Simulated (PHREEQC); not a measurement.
NaOH is added in steps, without added water, to 1 kg of water holding 0.17 mol HF, 0.00057 mol NH4F, 0.00056 mol H4SiO4 and 0.016 mol H2SO4, at 69 °C. O2 is buffered at 0.21 atm. CO2 from the air is kept out. Only these solids could form: Quartz, Mirabilite.

Base run: PHREEQC, ion-association model, wateq4f.dat. Each further column changes one thing. The table gives HF (mol/kgw).

```
NaOH added (mol)     base  diluted 5-fold with water  0.037 mol/kgw NaOH added  H4SiO4 left out  no solid may form
----------------  -------  -------------------------  ------------------------  ---------------  -----------------
0                   0.143                     0.0305                     0.129            0.145              0.143
0.01438             0.140                     0.0228                       ___            0.142              0.140
0.04312             0.125                    6.85e-9                    0.0935            0.127              0.125
0.0575              0.114                    1.01e-9                    0.0804              ___              0.114
0.08625            0.0879                   3.68e-10                    0.0549           0.0893             0.0879
0.1006             0.0748                        ___                    0.0430           0.0763             0.0748
0.1294             0.0497                   1.85e-10                    0.0213           0.0512             0.0497
0.1437             0.0381                        ___                    0.0116           0.0395             0.0381
0.1725             0.0171                   1.22e-10                   1.25e-8           0.0184             0.0171
0.1869            0.00771                   1.09e-10                   3.82e-9          0.00904            0.00771
0.2156            6.36e-9                   9.03e-11                   1.58e-9              ___            6.36e-9
0.23              2.94e-9                   8.29e-11                   1.22e-9          2.87e-9            2.94e-9
```

Fill in the missing entries.


- 0.01438, 0.037 mol/kgw NaOH added: 0.119
- 0.0575, H4SiO4 left out: 0.115
- 0.1006, diluted 5-fold with water: 2.78e-10
- 0.1437, diluted 5-fold with water: 1.58e-10
- 0.2156, H4SiO4 left out: 6.07e-9

wateq4f.dat counts part of the HF as a dimer, H2F2, which phreeqc.dat doesn't know; its constant is uncertain. Constants without temperature data keep their 25 °C values here. SiF6-2 is the database's only silicon fluoride. In at least one series the solution becomes supersaturated in solids that the run did not let form, among them Quartz. Solids allowed in the column 'H4SiO4 left out': Mirabilite.
